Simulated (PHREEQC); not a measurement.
Part of a PHREEQC output (ion-association model, phreeqc.dat) (species under 1e-09 mol/kgw left out):

```
Initial solution 1.

-----------------------------Solution composition------------------------------

	Elements           Molality       Moles

	C(4)              5.100e-02   5.100e-02
	Cl                3.500e-04   3.500e-04
	K                 5.135e-02   5.135e-02
	Na                1.400e-03   1.400e-03

----------------------------Description of solution----------------------------

                                       pH  =   8.639      Charge balance
                                       pe  =   4.000
    Specific Conductance (µS/cm,  20°C)  = 4819
                        Density (g/cm³)  =   1.00168
                               Volume (L)  =   1.00347
                        Activity of water  =   0.998
                 Ionic strength (mol/kgw)  =   5.431e-02
                       Mass of water (kg)  =   1.000e+00
                 Total alkalinity (eq/kg)  =   5.240e-02
                       Total CO2 (mol/kg)  =   5.100e-02
                       Temperature (°C)  =  20.00
                  Electrical balance (eq)  =   1.040e-13
 Percent error, 100*(Cat-|An|)/(Cat+|An|)  =   0.00
                               Iterations  =   7
                                  Total H  = 1.110616e+02
                                  Total O  = 5.565900e+01

----------------------------Distribution of species----------------------------

                                               Log       Log       Log    mole V
   Species          Molality    Activity  Molality  Activity     Gamma  cm³/mol

   OH-             3.686e-06   2.976e-06    -5.433    -5.526    -0.093     -4.09
   H+              2.697e-09   2.297e-09    -8.569    -8.639    -0.070      0.00
   H2O             5.551e+01   9.982e-01     1.744    -0.001     0.000     18.05
C(4)          5.100e-02
   HCO3-           4.913e-02   4.054e-02    -1.309    -1.392    -0.083     24.59
   CO3-2           1.604e-03   7.435e-04    -2.795    -3.129    -0.334     -4.97
   CO2             2.219e-04   2.247e-04    -3.654    -3.648     0.005     34.19
   NaHCO3          2.588e-05   2.621e-05    -4.587    -4.582     0.005      1.80
   NaCO3-          1.463e-05   1.196e-05    -4.835    -4.922    -0.087     -1.11
Cl            3.500e-04
   Cl-             3.500e-04   2.836e-04    -3.456    -3.547    -0.091     18.09
K             5.135e-02
   K+              5.135e-02   4.153e-02    -1.289    -1.382    -0.092      9.00
Na            1.400e-03
   Na+             1.359e-03   1.117e-03    -2.867    -2.952    -0.085     -1.48
   NaHCO3          2.588e-05   2.621e-05    -4.587    -4.582     0.005      1.80
   NaCO3-          1.463e-05   1.196e-05    -4.835    -4.922    -0.087     -1.11

------------------------------Saturation indices-------------------------------

  Phase               SI** log IAP   log K(293 K,   1 atm)

  CO2(g)           -2.24     -3.65   -1.41  CO2
  H2(g)           -25.32    -28.41   -3.09  H2
  H2O(g)           -1.63     -0.00    1.63  H2O
  Halite           -8.07     -6.50    1.57  NaCl
  O2(g)           -34.36    -37.21   -2.85  O2
  Sylvite          -5.80     -4.93    0.87  KCl

**For a gas, SI = log10(fugacity). Fugacity = pressure * phi / 1 atm.
  For ideal gases, phi = 1.
```

What share of the Na does its main species hold, and what mean charge does dissolved Na carry?

Na+ holds 97 % of the Na; over all its species the charge per Na is 0.96.

Precipitation was switched off in this run. Rows of some solids may be left out of the saturation table. The pe isn't typed and stays at its default of 4, so the indices of metals, sulfur and redox gases mean little.
